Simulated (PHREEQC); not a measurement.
**Acid mine or pickling water: speciation**

Synthetic water in mg/L, 25 °C, pH 2.33, pe 11.8: Na 29.4; K 29.8; Ca 81; Mg 5.62; Cl 81.3; S(6) as SO4 655; Cu(2) 3.55; F 0.38.

Na is adjusted to close the charge balance.
Valence states are taken as typed.

Computed with PHREEQC (ion-association model, phreeqc.dat).

Question: Give the saturation index SI = log(IAP/K) of Fluorite (CaF2), Gypsum (CaSO4:2H2O), before anything precipitates. Which could form?

Answer: Fluorite -3.66; Gypsum -1.01. All of them are undersaturated. (pH 2.33.)
